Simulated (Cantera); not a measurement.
A perfectly stirred reactor is fed with C2H6 : O2 : N2 = 1 : 3.76 : 14.2 (molar parts), at 11.8 atm; it is adiabatic with a 425 K inlet, and is followed from long to short residence time, starting on the burning branch (τ in s: 0.13, 0.039, 0.011, 0.0033, 0.00096, 0.00028, 8.1e-05, 2.3e-05, 6.8e-06).

Cantera simulation using GRI-Mech 3.0 (53 species, 325 reactions); the numbers are that mechanism's predictions, not measurements. The pressure lies above the range GRI-Mech 3.0 was tuned for (to about 10 atm).

Problem. Predict: blow-out, bracketed by the residence times tried; x(C2H6) at τ = 0.130 s; x(O2) at τ = 0.130 s; x(OH) at τ = 0.130 s; x(CH4) at τ = 0.130 s; x(NO) at τ = 0.130 s; x(C2H6) at τ = 0.960 ms; x(O2) at τ = 0.960 ms; x(OH) at τ = 0.960 ms; x(CH4) at τ = 0.960 ms; x(NO) at τ = 0.960 ms.

Solution. 
```
Quantity                                                                       Value
------------------------------------------------  ----------------------------------
blow-out, bracketed by the residence times tried  burning at 23.0 µs, out at 6.80 µs
x(C2H6) at τ = 0.130 s                                                       2.49e-8
x(O2) at τ = 0.130 s                                                          0.0131
x(OH) at τ = 0.130 s                                                         0.00256
x(CH4) at τ = 0.130 s                                                        6.82e-8
x(NO) at τ = 0.130 s                                                         0.00307
x(C2H6) at τ = 0.960 ms                                                      2.95e-6
x(O2) at τ = 0.960 ms                                                         0.0166
x(OH) at τ = 0.960 ms                                                        0.00357
x(CH4) at τ = 0.960 ms                                                       3.55e-6
x(NO) at τ = 0.960 ms                                                       0.000396
```
